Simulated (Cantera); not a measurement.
Cantera with NASA thermochemical tables; ideal gases at 1 bar, condensed phases pure. Values are per mole of reaction as written; species without (g) are pure solids or liquids, kept so even where they would boil at 1 bar.

**Question.** Between 300 and 1773 K, where is each reaction favourable under standard conditions?
- 2 Cr₂O₃ + N(g) → 2 CrO₃(g) + Cr₂N
- CrN + 5 O(g) → NO₂(g) + CrO₃(g)

**Answer.** 
- 2 Cr₂O₃ + N(g) → 2 CrO₃(g) + Cr₂N: ΔG° is 1001 kJ at 300 K and 652 kJ at 1773 K; it stays positive (K < 1). ΔH° is 1043 kJ and ΔS° 221 J/K at 1773 K.
- CrN + 5 O(g) → NO₂(g) + CrO₃(g): ΔG° is -1286 kJ at 300 K and -722 kJ at 1773 K; it stays negative (K > 1). ΔH° is -1433 kJ and ΔS° -401 J/K at 1773 K.
